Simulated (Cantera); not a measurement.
A closed system holds: 1 mol TiN, 0.1 mol H₂O, 29 mol H₂, equilibrated at 1625 K and 2.63 Torr.

Cantera equilibrium calculation (NASA polynomials, part measured and part estimated; ideal gas, pure solids and liquids). Candidate condensed phases: H₂O, Ti, TiN, TiO, TiO₂, Ti₂O₃, Ti₃O₅, Ti₄O₇; 27 gas species. Mutual solubility and eutectic melting of coexisting phases are not modelled. TiN: taken at fixed stoichiometry. Equilibrium is a limit: real reactors are often held back by kinetics, nucleation or transport.

Base state: H₂ 0.998, H 0.00119, N₂ 0.00113, H₂O 4.09e-5 (mole fractions); condensed: TiN(s) + Ti₂O₃(s).

Question: What changes in the equilibrium state with this change: TiN replaced by Si₃N₄?

Answer: 
```
species         before    after
-------------  -------  -------
H₂               0.998    0.932
N₂             0.00113   0.0641
SiO                  0  0.00320
Si                   0  4.65e-5
H₂O            4.09e-5  2.82e-8
TiN(s), mol      0.934        0
Ti₂O₃(s), mol   0.0329        0
Si(s), mol           0     2.90
```
Further candidate phases: Si, SiO₂, Si₂N₂O, Si₃N₄.

Question: What changes in the equilibrium state with this change: H₂O from 0.1 to 21 mol?

Answer: 
```json
[
 {"species": "H₂", "before": "0.998", "after": "0.613"},
 {"species": "H₂O", "before": "4.09e-5", "after": "0.376"},
 {"species": "N₂", "before": "0.00113", "after": "0.00990"},
 {"species": "OH", "before": "2.05e-9", "after": "2.41e-5"},
 {"species": "H", "before": "0.00119", "after": "0.000934"},
 {"species": "TiN(s), mol", "before": "0.934", "after": "0"},
 {"species": "Ti₂O₃(s), mol", "before": "0.0329", "after": "0"},
 {"species": "TiO₂(rutile), mol", "before": "0", "after": "1.000"}
]
```
